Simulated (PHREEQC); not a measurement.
PHREEQC input (ion-association model, phreeqc.dat):

```
SOLUTION 1
  temp 25
  units mol/kgw
  pH 7 charge
  F 0.74882
  K 0.0069
  Si 0.00032
  N(-3) 0.00064
  P 0.011
  C(4) 1 CO2(g) -1
END
```

Output (species under 1e-12 mol/kgw left out):

```
Initial solution 1.

-----------------------------Solution composition------------------------------

	Elements           Molality       Moles

	C(4)              3.360e-03   3.360e-03  Equilibrium with CO2(g)
	F                 7.488e-01   7.488e-01
	K                 6.900e-03   6.900e-03
	N(-3)             6.400e-04   6.400e-04
	P                 1.100e-02   1.100e-02
	Si                3.200e-04   3.200e-04

----------------------------Description of solution----------------------------

                                       pH  =   1.412      Charge balance
                                       pe  =   4.000
    Specific Conductance (µS/cm,  25°C)  = 15001
                        Density (g/cm³)  =   1.00373
                               Volume (L)  =   1.01271
                        Activity of water  =   0.987
                 Ionic strength (mol/kgw)  =   5.332e-02
                       Mass of water (kg)  =   1.000e+00
                 Total alkalinity (eq/kg)  =  -7.523e-01
                       Total CO2 (mol/kg)  =   3.360e-03
                       Temperature (°C)  =  25.00
                  Electrical balance (eq)  =  -1.870e-13
 Percent error, 100*(Cat-|An|)/(Cat+|An|)  =  -0.00
                               Iterations  =  21
                                  Total H  = 1.117880e+02
                                  Total O  = 5.555694e+01

----------------------------Distribution of species----------------------------

                                               Log       Log       Log    mole V
   Species          Molality    Activity  Molality  Activity     Gamma  cm³/mol

   H+              4.546e-02   3.870e-02    -1.342    -1.412    -0.070      0.00
   H2O             5.551e+01   9.868e-01     1.744    -0.006     0.000     18.07
C(4)          3.360e-03
   CO2             3.359e-03   3.401e-03    -2.474    -2.468     0.005     34.43
   (CO2)2          2.097e-07   2.123e-07    -6.678    -6.673     0.005     68.87
   HCO3-           4.675e-08   3.857e-08    -7.330    -7.414    -0.084     24.99
F             7.488e-01
   HF              6.603e-01   6.685e-01    -0.180    -0.175     0.005     12.50
   HF2-            3.614e-02   2.955e-02    -1.442    -1.529    -0.088     22.25
   F-              1.427e-02   1.152e-02    -1.846    -1.939    -0.093     -1.13
   SiF6-2          3.200e-04   1.457e-04    -3.495    -3.836    -0.342     43.32
K             6.900e-03
   K+              6.900e-03   5.579e-03    -2.161    -2.253    -0.092      9.17
   KHPO4-          3.402e-11   2.807e-11   -10.468   -10.552    -0.084     38.36
N(-3)         6.400e-04
   NH4+            6.400e-04   5.095e-04    -3.194    -3.293    -0.099     18.12
   NH3             7.412e-12   7.504e-12   -11.130   -11.125     0.005     24.42
P             1.100e-02
   H3PO4           9.051e-03   9.162e-03    -2.043    -2.038     0.005     47.41
   H2PO4-          1.949e-03   1.608e-03    -2.710    -2.794    -0.084     33.46
   HPO4-2          5.665e-09   2.580e-09    -8.247    -8.588    -0.342      7.46
   KHPO4-          3.402e-11   2.807e-11   -10.468   -10.552    -0.084     38.36
Si            3.200e-04
   SiF6-2          3.200e-04   1.457e-04    -3.495    -3.836    -0.342     43.32

------------------------------Saturation indices-------------------------------

  Phase               SI** log IAP   log K(298 K,   1 atm)

  Chalcedony      -13.20    -16.75   -3.55  SiO2
  CO2(g)           -1.00     -2.47   -1.47  CO2	 Pressure   0.1 atm, phi 0.999
  H2(g)           -10.87    -13.97   -3.10  H2
  H2O(g)           -1.51     -0.01    1.50  H2O
  NH3(g)          -12.92    -11.12    1.80  NH3
  O2(g)           -61.55    -64.44   -2.89  O2
  Quartz          -12.77    -16.75   -3.98  SiO2
  SiO2(a)         -14.04    -16.75   -2.71  SiO2

**For a gas, SI = log10(fugacity). Fugacity = pressure * phi / 1 atm.
  For ideal gases, phi = 1.
```

Precipitation was switched off in this run. Complexes and solids missing from the database can't appear. SiF6-2 is the database's only silicon fluoride. Rows of some solids may be left out of the saturation table. The pe isn't typed and stays at its default of 4, so the indices of metals, sulfur and redox gases mean little. The printed conductance leaves out ions that have no diffusion coefficient in the database.
